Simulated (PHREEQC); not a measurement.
PHREEQC input (ion-association model, phreeqc.dat):

```
SOLUTION 1
  temp 20
  units mmol/kgw
  pH 7 charge
  S(6) 15.204
  Cu(2) 0.16
  Na 0.088
END
```

Output (species under 1e-12 mol/kgw left out):

```
Initial solution 1.

-----------------------------Solution composition------------------------------

	Elements           Molality       Moles

	Cu(2)             1.600e-04   1.600e-04
	Na                8.800e-05   8.800e-05
	S(6)              1.520e-02   1.520e-02

----------------------------Description of solution----------------------------

                                       pH  =   1.712      Charge balance
                                       pe  =   4.000
    Specific Conductance (µS/cm,  20°C)  = 7327
                        Density (g/cm³)  =   0.99929
                               Volume (L)  =   1.00222
                        Activity of water  =   0.999
                 Ionic strength (mol/kgw)  =   2.998e-02
                       Mass of water (kg)  =   1.000e+00
                 Total alkalinity (eq/kg)  =  -3.000e-02
                       Temperature (°C)  =  20.00
                  Electrical balance (eq)  =  -1.735e-18
 Percent error, 100*(Cat-|An|)/(Cat+|An|)  =  -0.00
                               Iterations  =  10
                                  Total H  = 1.110424e+02
                                  Total O  = 5.556703e+01

----------------------------Distribution of species----------------------------

                                               Log       Log       Log    mole V
   Species          Molality    Activity  Molality  Activity     Gamma  cm³/mol

   H+              2.220e-02   1.942e-02    -1.654    -1.712    -0.058      0.00
   H2O             5.551e+01   9.994e-01     1.744    -0.000     0.000     18.05
Cu(2)         1.600e-04
   Cu+2            1.127e-04   6.175e-05    -3.948    -4.209    -0.261    -26.20
   CuSO4           4.729e-05   4.762e-05    -4.325    -4.322     0.003     12.42
   CuOH+           3.744e-11   3.177e-11   -10.427   -10.498    -0.071     (0)
Na            8.800e-05
   Na+             8.637e-05   7.374e-05    -4.064    -4.132    -0.069     -1.56
   NaSO4-          1.634e-06   1.400e-06    -5.787    -5.854    -0.067     15.09
S(6)          1.520e-02
   HSO4-           7.802e-03   6.639e-03    -2.108    -2.178    -0.070     40.03
   SO4-2           7.353e-03   3.912e-03    -2.134    -2.408    -0.274     14.31
   CuSO4           4.729e-05   4.762e-05    -4.325    -4.322     0.003     12.42
   NaSO4-          1.634e-06   1.400e-06    -5.787    -5.854    -0.067     15.09

------------------------------Saturation indices-------------------------------

  Phase               SI** log IAP   log K(293 K,   1 atm)

  H2(g)           -11.46    -14.55   -3.09  H2
  H2O(g)           -1.63     -0.00    1.63  H2O
  O2(g)           -62.06    -64.92   -2.85  O2

**For a gas, SI = log10(fugacity). Fugacity = pressure * phi / 1 atm.
  For ideal gases, phi = 1.
```

Precipitation was switched off in this run. Complexes and solids missing from the database can't appear. Rows of some solids may be left out of the saturation table. The pe isn't typed and stays at its default of 4, so the indices of metals, sulfur and redox gases mean little.
